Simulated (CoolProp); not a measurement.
A single-stage vapour-compression cycle with the fluid: evaporating at 215.15 K (dew point), condensing at 279.15 K (bubble point), superheat 5 K, subcooling 8 K, compressor efficiency 0.75, no pressure losses. The same conditions are run with several fluids, on thermodynamics alone (safety and materials aside).

Values from CoolProp's reference Helmholtz-energy equation of state of each fluid (R1234yf: Lemmon 2022; R410A: Lemmon 2003; ammonia: Gao 2020; R1123: Akasaka 2020; R227EA: Lemmon 2016; R22: Kamei 1995). Blends and air are pseudo-pure fits.

| fluid | cooling COP | pressure ratio | discharge temperature (K) | refrigerating effect (kJ/kg) | volumetric capacity (kJ/m³) |
|---|---|---|---|---|---|
| R1234yf | 1.99 | 16.3 | 306.5 | 131 | 196 |
| R410A | 1.98 | 13.5 | 357.7 | 203 | 593 |
| ammonia | ? | ? | ? | 1200 | 280 |
| R1123 | 1.93 | 10.8 | 329.9 | 150 | 836 |
| R227EA | 1.92 | 22.3 | 291.5 | 92.5 | 94.5 |
| R22 | 2.03 | 14.3 | 367.8 | 185 | ? |

Problem. Some entries are withheld; supply them.

Solution. 
- ammonia, cooling COP: 1.88
- ammonia, pressure ratio: 21.5
- ammonia, discharge temperature (K): 508.6
- R22, volumetric capacity (kJ/m³): 373
